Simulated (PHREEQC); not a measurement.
Part of a PHREEQC output (ion-association model, phreeqc.dat) (species under 1e-09 mol/kgw left out):

```
Initial solution 1.

-----------------------------Solution composition------------------------------

	Elements           Molality       Moles

	C(4)              1.234e-05   1.234e-05  Equilibrium with CO2(g)
	Cl                1.200e-02   1.200e-02
	F                 7.005e-02   7.005e-02
	K                 5.000e-05   5.000e-05

----------------------------Description of solution----------------------------

                                       pH  =   1.831      Charge balance
                                       pe  =   4.000
    Specific Conductance (µS/cm,  20°C)  = 5599
                        Density (g/cm³)  =   0.99902
                               Volume (L)  =   1.00282
                        Activity of water  =   0.998
                 Ionic strength (mol/kgw)  =   1.652e-02
                       Mass of water (kg)  =   1.000e+00
                 Total alkalinity (eq/kg)  =  -8.200e-02
                       Total CO2 (mol/kg)  =   1.234e-05
                       Temperature (°C)  =  20.00
                  Electrical balance (eq)  =  -1.245e-11
 Percent error, 100*(Cat-|An|)/(Cat+|An|)  =  -0.00
                               Iterations  =  16
                                  Total H  = 1.110944e+02
                                  Total O  = 5.550624e+01

----------------------------Distribution of species----------------------------

                                               Log       Log       Log    mole V
   Species          Molality    Activity  Molality  Activity     Gamma  cm³/mol

   H+              1.647e-02   1.477e-02    -1.783    -1.831    -0.047      0.00
   H2O             5.551e+01   9.983e-01     1.744    -0.001     0.000     18.05
C(4)          1.234e-05
   CO2             1.234e-05   1.239e-05    -4.909    -4.907     0.002     34.19
Cl            1.200e-02
   Cl-             1.200e-02   1.055e-02    -1.921    -1.977    -0.056     17.99
F             7.005e-02
   HF              6.466e-02   6.491e-02    -1.189    -1.188     0.002     12.26
   F-              3.649e-03   3.203e-03    -2.438    -2.494    -0.057     -1.30
   HF2-            8.684e-04   7.649e-04    -3.061    -3.116    -0.055     21.90
K             5.000e-05
   K+              5.000e-05   4.391e-05    -4.301    -4.357    -0.056      8.92

------------------------------Saturation indices-------------------------------

  Phase               SI** log IAP   log K(293 K,   1 atm)

  CO2(g)           -3.50     -4.91   -1.41  CO2	 Pressure   0.0 atm, phi 1.000
  H2(g)           -11.70    -14.79   -3.09  H2
  H2O(g)           -1.63     -0.00    1.63  H2O
  O2(g)           -61.59    -64.44   -2.85  O2
  Sylvite          -7.21     -6.33    0.87  KCl

**For a gas, SI = log10(fugacity). Fugacity = pressure * phi / 1 atm.
  For ideal gases, phi = 1.
```

Problem. What share of the F does its main species hold, and what mean charge does dissolved F carry?

Solution. HF holds 92 % of the F; over all its species the charge per F is -0.06.

This is a speciation only: nothing precipitates in the calculation. Rows of some solids may be left out of the saturation table. The pe isn't typed and stays at its default of 4, so the indices of metals, sulfur and redox gases mean little. The printed conductance leaves out ions that have no diffusion coefficient in the database.
